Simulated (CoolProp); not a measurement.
The fluid at 293.15 K and 0.13 MPa expands adiabatically to 0.0092 MPa with isentropic efficiency 0.8. The same conditions are run with several fluids, on thermodynamics alone (safety and materials aside).

The numbers come from the reference Helmholtz-energy equation of state of each fluid (oxygen: Schmidt 1985; 1-butene: Lemmon 2005; R115: Lemmon 2016; R507A: Lemmon 2003) in CoolProp. Blends and air are pseudo-pure fits.

| fluid | work (kJ/kg) | final temperature (K) | final density (kg/m³) |
|---|---|---|---|
| oxygen | 113 | 168.8 | 0.210 |
| 1-butene | 78.3 | 232.9 | 0.268 |
| R115 | 29.7 | 247.3 | 0.693 |
| R507A | 44.9 | 234.3 | 0.469 |
